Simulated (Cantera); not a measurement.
Charge: 1 mol Ti(OiPr)₄, 3.1 mol H₂O, 63 mol N₂, equilibrated at 2173.15 K and 12000 Pa.

Equilibrium computed with Cantera from the NASA thermochemical tables; the gas is ideal and each condensed phase is pure. Candidate condensed phases: C, C₆H₆, C₇H₈, C₈H₁₈, H₂O, Ti, TiC, TiN, TiO, TiO₂, Ti₂O₃, Ti₃O₅, Ti₄O₇; 139 gas species. The feed counts by its element totals alone. TiC: taken at fixed stoichiometry. The numbers say what is thermodynamically allowed, not how fast it happens.

Base state: N₂ 0.715, H₂ 0.187, CO 0.0812, HCN 0.0101, H 0.00602, HNC 0.000764, C₂H₂ (acetylene) 0.000412, CN 1.10e-5 (mole fractions); condensed: C(graphite) + TiC(s).

Task: What changes in the equilibrium state with this change: Ti(OiPr)₄ replaced by Ti?

Result: 
| species | before | after |
|---|---|---|
| N₂ | 0.715 | 0.952 |
| H₂ | 0.187 | 0.0255 |
| H₂O | 1.13e-7 | 0.0201 |
| CO | 0.0812 | 0 |
| HCN | 0.0101 | 0 |
| TiO₂ | <1e-9 | 2.48e-5 |
| HNC | 0.000764 | 0 |
| C₂H₂ (acetylene) | 0.000412 | 0 |
| OH | <1e-9 | 0.000235 |
| C(graphite), mol | 2.88 | 0 |
| TiC(s), mol | 1.000 | 0 |
| Ti₄O₇(l), mol | 0 | 0.250 |
Condensed phases not in the tables: Magnéli phases beyond Ti₄O₇.
